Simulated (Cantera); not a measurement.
Mixture: 10.1 % C2H4, 18.9 % O2, 71.0 % N2, equivalence ratio 1.6, at 100000 Pa, adiabatic and at constant pressure. Ignition delay is the time to a rise of 400 K.

Computed with Cantera and GRI-Mech 3.0 (53 species, 325 reactions). GRI-Mech 3.0 was tuned for natural gas; its chemistry of ethylene as a main component is partial and can be far from experiment.

At T0 = 1450 K, what is the delay, and which 7 reactions control it most (d ln τ / d ln k, from doubling and halving each rate constant)?

The delay is 35.9 µs.
| reaction | d ln τ / d ln k | faster rate |
|---|---|---|
| C2H3 + O2 <=> CH2CHO + O | -0.71 | shortens it |
| C2H4 + O <=> CH2CHO + H | -0.53 | shortens it |
| C2H3 + O2 <=> CH2O + HCO | 0.48 | lengthens it |
| C2H4 + O <=> CH3 + HCO | 0.46 | lengthens it |
| H + O2 <=> O + OH | -0.41 | shortens it |
| HCO + M <=> CO + H + M | -0.17 | shortens it |
| HCO + O2 <=> CO + HO2 | 0.15 | lengthens it |
